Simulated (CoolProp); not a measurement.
A single-stage vapour-compression cycle with CHF3 (R23): evaporating at 219.15 K (dew point), condensing at 245.15 K (bubble point), superheat 8 K, subcooling 0 K, compressor efficiency 0.9, no pressure losses. Each further row changes one setting.

The numbers come from the reference Helmholtz-energy equation of state, Penoncello 2003 in CoolProp.

| case | cooling COP | pressure ratio | discharge temperature (K) | refrigerating effect (kJ/kg) | volumetric capacity (kJ/m³) |
|---|---|---|---|---|---|
| as stated | 6.40 | 2.66 | 277.2 | 185 | 3050 |
| evaporating temperature 224.15 K | 8.29 | 2.16 | 271.8 | 187 | 3760 |
| condensing temperature 240.15 K | (withheld) | 2.24 | 268.0 | 192 | 3170 |
| subcooling 5 K | 6.65 | 2.66 | 277.2 | 192 | 3170 |
| superheat 18 K | 6.29 | 2.66 | 288.5 | 193 | (withheld) |
| compressor efficiency 0.8 | (withheld) | 2.66 | (withheld) | 185 | 3050 |

Q: Some entries are withheld; supply them.

A: 
- condensing temperature 240.15 K, cooling COP: 8.16
- superheat 18 K, volumetric capacity (kJ/m³): 3000
- compressor efficiency 0.8, cooling COP: 5.69
- compressor efficiency 0.8, discharge temperature (K): 281.5
